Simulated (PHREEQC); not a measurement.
Ca(OH)2 is added in steps, without added water, to 1 kg of water holding 3 mmol/kgw CsOH, 0.046 mmol/kgw H4SiO4 and 0.22 mmol/kgw K3PO4, at 25 °C. O2 is buffered at 0.21 atm. The system is closed to CO2. The run lets Portlandite, Hydroxyapatite, SiO2(a) precipitate or redissolve, and no other solid.

Base run: PHREEQC, ion-association model, wateq4f.dat. Each further column changes one thing. The table gives HPO4-2 (mol/kgw).

```json
[
 {"Ca(OH)2 added (mol)": "0", "base": "0.000186", "diluted 10-fold with water": "2.16e-5", "temperature from 25 to 35 °C": "0.000198", "temperature from 25 to 5 °C": "0.000134", "no solid may form": "0.000186"},
 {"Ca(OH)2 added (mol)": "0.0003375", "base": "1.43e-5", "diluted 10-fold with water": "2.01e-10", "temperature from 25 to 35 °C": "1.55e-5", "temperature from 25 to 5 °C": "1.00e-5", "no solid may form": "___"},
 {"Ca(OH)2 added (mol)": "0.000675", "base": "4.18e-11", "diluted 10-fold with water": "3.33e-11", "temperature from 25 to 35 °C": "5.47e-11", "temperature from 25 to 5 °C": "2.60e-11", "no solid may form": "1.64e-6"},
 {"Ca(OH)2 added (mol)": "0.001012", "base": "1.10e-11", "diluted 10-fold with water": "1.18e-11", "temperature from 25 to 35 °C": "1.43e-11", "temperature from 25 to 5 °C": "7.09e-12", "no solid may form": "8.70e-7"},
 {"Ca(OH)2 added (mol)": "0.00135", "base": "4.99e-12", "diluted 10-fold with water": "5.71e-12", "temperature from 25 to 35 °C": "6.46e-12", "temperature from 25 to 5 °C": "3.33e-12", "no solid may form": "5.68e-7"},
 {"Ca(OH)2 added (mol)": "0.001687", "base": "2.83e-12", "diluted 10-fold with water": "3.27e-12", "temperature from 25 to 35 °C": "3.65e-12", "temperature from 25 to 5 °C": "1.95e-12", "no solid may form": "4.11e-7"},
 {"Ca(OH)2 added (mol)": "0.002025", "base": "1.81e-12", "diluted 10-fold with water": "2.09e-12", "temperature from 25 to 35 °C": "2.33e-12", "temperature from 25 to 5 °C": "1.28e-12", "no solid may form": "3.16e-7"},
 {"Ca(OH)2 added (mol)": "0.002475", "base": "1.13e-12", "diluted 10-fold with water": "1.28e-12", "temperature from 25 to 35 °C": "1.44e-12", "temperature from 25 to 5 °C": "8.24e-13", "no solid may form": "2.37e-7"},
 {"Ca(OH)2 added (mol)": "0.002812", "base": "8.36e-13", "diluted 10-fold with water": "___", "temperature from 25 to 35 °C": "1.06e-12", "temperature from 25 to 5 °C": "6.27e-13", "no solid may form": "1.98e-7"},
 {"Ca(OH)2 added (mol)": "0.00315", "base": "6.45e-13", "diluted 10-fold with water": "___", "temperature from 25 to 35 °C": "8.17e-13", "temperature from 25 to 5 °C": "4.94e-13", "no solid may form": "1.69e-7"},
 {"Ca(OH)2 added (mol)": "0.003488", "base": "5.12e-13", "diluted 10-fold with water": "5.67e-13", "temperature from 25 to 35 °C": "6.46e-13", "temperature from 25 to 5 °C": "4.01e-13", "no solid may form": "1.46e-7"},
 {"Ca(OH)2 added (mol)": "0.003825", "base": "4.16e-13", "diluted 10-fold with water": "4.57e-13", "temperature from 25 to 35 °C": "5.23e-13", "temperature from 25 to 5 °C": "3.32e-13", "no solid may form": "1.28e-7"},
 {"Ca(OH)2 added (mol)": "0.004163", "base": "3.44e-13", "diluted 10-fold with water": "3.75e-13", "temperature from 25 to 35 °C": "4.32e-13", "temperature from 25 to 5 °C": "2.80e-13", "no solid may form": "1.14e-7"},
 {"Ca(OH)2 added (mol)": "0.0045", "base": "2.90e-13", "diluted 10-fold with water": "3.14e-13", "temperature from 25 to 35 °C": "3.62e-13", "temperature from 25 to 5 °C": "2.40e-13", "no solid may form": "1.02e-7"}
]
```

Some entries are withheld; supply them.


- 0.0003375, no solid may form: 6.46e-6
- 0.002812, diluted 10-fold with water: 9.43e-13
- 0.00315, diluted 10-fold with water: 7.20e-13

H3PO4, which wateq4f.dat lacks, is added to it with the constant of phreeqc.dat. Away from 25 °C the constants follow the database's enthalpies or fits; those with neither stay at their 25 °C values. In at least one series the solution becomes supersaturated in solids that the run did not let form, among them Hydroxyapatite.
